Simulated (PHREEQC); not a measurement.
0.012 g of hydrous ferric oxide (600 m²/g; 0.2 weak and 0.005 strong sites per Fe, Dzombak-Morel constants, diffuse double layer) in 1 kg of water with 0.001 mol/kgw of an inert sodium salt and 1.2e-06 mol NaAsO2 and 2.2e-07 mol PbCl2, at 25 °C; the pH is set by adding NaOH or the inert anion's acid. No oxygen is let in. The system is closed to CO2. Precipitation was switched off in this run.

The series has 17 steps of pH, from 3 to 11.

The numbers come from PHREEQC with the ion-association model, wateq4f.dat.

Problem. Near which pH is half of the As sorbed, and on which side is more sorbed?

Solution. Near pH 9.7, with more sorbed at lower pH.

Problem. Near which pH is half of the Pb sorbed, and on which side is more sorbed?

Solution. Near pH 4.8, with more sorbed at higher pH.

Species that the database lacks are ignored. The oxide is taken as insoluble; below pH 4 it would dissolve.
